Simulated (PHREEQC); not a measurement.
Part of a PHREEQC output (ion-association model, wateq4f.dat) (species under 1e-09 mol/kgw left out):

```
Initial solution 1.

-----------------------------Solution composition------------------------------

	Elements           Molality       Moles

	Cl                1.200e-01   1.200e-01
	F                 2.460e-01   2.460e-01
	N(-3)             6.400e-02   6.400e-02
	Si                3.200e-02   3.200e-02

----------------------------Description of solution----------------------------

                                       pH  =   1.021      Charge balance
                                       pe  =   4.000
                        Activity of water  =   0.993
                 Ionic strength (mol/kgw)  =   2.164e-01
                       Mass of water (kg)  =   1.000e+00
                 Total alkalinity (eq/kg)  =  -3.020e-01
                       Temperature (°C)  =  40.00
                  Electrical balance (eq)  =  -1.421e-10
 Percent error, 100*(Cat-|An|)/(Cat+|An|)  =  -0.00
                               Iterations  =  14
                                  Total H  = 1.114424e+02
                                  Total O  = 5.550622e+01

----------------------------Distribution of species----------------------------

                                               Log       Log       Log    mole V
   Species          Molality    Activity  Molality  Activity     Gamma  cm³/mol

   H+              1.205e-01   9.519e-02    -0.919    -1.021    -0.102      0.00
   H2O             5.551e+01   9.934e-01     1.744    -0.003     0.000     18.16
Cl            1.200e-01
   Cl-             1.200e-01   8.394e-02    -0.921    -1.076    -0.155     (0)
F             2.460e-01
   HF              4.664e-02   4.903e-02    -1.331    -1.310     0.022     (0)
   SiF6-2          3.200e-02   8.996e-03    -1.495    -2.046    -0.551     (0)
   H2F2            3.417e-03   3.592e-03    -2.466    -2.445     0.022     (0)
   F-              3.745e-04   2.600e-04    -3.426    -3.585    -0.158     (0)
   HF2-            7.708e-05   5.351e-05    -4.113    -4.272    -0.158     (0)
N(-3)         6.400e-02
   NH4+            6.400e-02   4.718e-02    -1.194    -1.326    -0.132     (0)
Si            3.200e-02
   SiF6-2          3.200e-02   8.996e-03    -1.495    -2.046    -0.551     (0)
   H4SiO4          8.074e-07   8.487e-07    -6.093    -6.071     0.022     (0)

------------------------------Saturation indices-------------------------------

  Phase               SI** log IAP   log K(313 K,   1 atm)

  Chalcedony       -2.68     -6.07   -3.39  SiO2
  Cristobalite     -2.67     -6.07   -3.39  SiO2
  H2(g)           -10.04    -13.25   -3.21  H2
  H2O(g)           -1.14     -0.00    1.14  H2O
  NH3(g)          -10.59     -9.11    1.48  NH3
  O2(g)           -58.28    -61.27   -2.98  O2
  Quartz           -2.30     -6.07   -3.77  SiO2
  Silicagel        -3.20     -6.07   -2.86  SiO2
  SiO2(a)          -3.47     -6.07   -2.59  SiO2

**For a gas, SI = log10(fugacity). Fugacity = pressure * phi / 1 atm.
  For ideal gases, phi = 1.
```

Problem. What share of the F does its main species hold, and what mean charge does dissolved F carry?

Solution. SiF6-2 holds 78 % of the F; over all its species the charge per F is -0.26.

This is a speciation only: nothing precipitates in the calculation. Species that the database lacks are ignored. Constants without temperature data keep their 25 °C values here. SiF6-2 is the database's only silicon fluoride. Rows of some solids may be left out of the saturation table. The pe isn't typed and stays at its default of 4, so the indices of metals, sulfur and redox gases mean little. Solids whose constants lack an enthalpy keep their 25 °C log K in the table.
